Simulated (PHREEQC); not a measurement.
PHREEQC input (ion-association model, wateq4f.dat):

```
SOLUTION_SPECIES
  PO4-3 + 3H+ = H3PO4  # constants of phreeqc.dat
    -log_k 21.721
    -delta_h -10.1 kJ
SOLUTION 1
  temp 25
  units mol/kgw
  pH 7 charge
  P 0.0076
  K 0.0102
  N(-3) 0.0029
  Cl 0.0026
END
```

Output:

```
Initial solution 1.

-----------------------------Solution composition------------------------------

	Elements           Molality       Moles

	Cl                2.600e-03   2.600e-03
	K                 1.020e-02   1.020e-02
	N(-3)             2.900e-03   2.900e-03
	P                 7.600e-03   7.600e-03

----------------------------Description of solution----------------------------

                                       pH  =   6.829      Charge balance
                                       pe  =   4.000
                        Activity of water  =   1.000
                 Ionic strength (mol/kgw)  =   1.591e-02
                       Mass of water (kg)  =   1.000e+00
                 Total alkalinity (eq/kg)  =   2.900e-03
                       Temperature (°C)  =  25.00
                  Electrical balance (eq)  =   7.445e-14
 Percent error, 100*(Cat-|An|)/(Cat+|An|)  =   0.00
                               Iterations  =   7
                                  Total H  = 1.110363e+02
                                  Total O  = 5.553662e+01

----------------------------Distribution of species----------------------------

                                               Log       Log       Log    mole V
   Species          Molality    Activity  Molality  Activity     Gamma  cm³/mol

   H+              1.651e-07   1.482e-07    -6.782    -6.829    -0.047      0.00
   OH-             7.685e-08   6.753e-08    -7.114    -7.171    -0.056     (0)
   H2O             5.551e+01   9.996e-01     1.744    -0.000     0.000     18.07
Cl            2.600e-03
   Cl-             2.600e-03   2.286e-03    -2.585    -2.641    -0.056     (0)
H(0)          3.098e-25
   H2              1.549e-25   1.555e-25   -24.810   -24.808     0.002     (0)
K             1.020e-02
   K+              1.017e-02   8.937e-03    -1.993    -2.049    -0.056     (0)
   KHPO4-          3.438e-05   3.046e-05    -4.464    -4.516    -0.053     (0)
N(-3)         2.900e-03
   NH4+            2.890e-03   2.548e-03    -2.539    -2.594    -0.055     (0)
   NH3             9.799e-06   9.799e-06    -5.009    -5.009     0.000     (0)
O(0)          0.000e+00
   O2              0.000e+00   0.000e+00   -42.765   -42.764     0.002     (0)
P             7.600e-03
   H2PO4-          4.710e-03   4.173e-03    -2.327    -2.380    -0.053     (0)
   HPO4-2          2.856e-03   1.748e-03    -2.544    -2.757    -0.213     (0)
   KHPO4-          3.438e-05   3.046e-05    -4.464    -4.516    -0.053     (0)
   H3PO4           9.071e-08   9.104e-08    -7.042    -7.041     0.002     (0)
   PO4-3           1.605e-08   5.318e-09    -7.795    -8.274    -0.480     (0)

------------------------------Saturation indices-------------------------------

  Phase               SI** log IAP   log K(298 K,   1 atm)

  H2(g)           -21.66    -24.81   -3.15  H2
  H2O(g)           -1.51     -0.00    1.51  H2O
  NH3(g)           -6.78     -5.01    1.77  NH3
  O2(g)           -39.87    -42.76   -2.89  O2

**For a gas, SI = log10(fugacity). Fugacity = pressure * phi / 1 atm.
  For ideal gases, phi = 1.
```

Precipitation was switched off in this run. H3PO4, which wateq4f.dat lacks, is added to it with the constant of phreeqc.dat. Rows of some solids may be left out of the saturation table. The pe isn't typed and stays at its default of 4, so the indices of metals, sulfur and redox gases mean little.
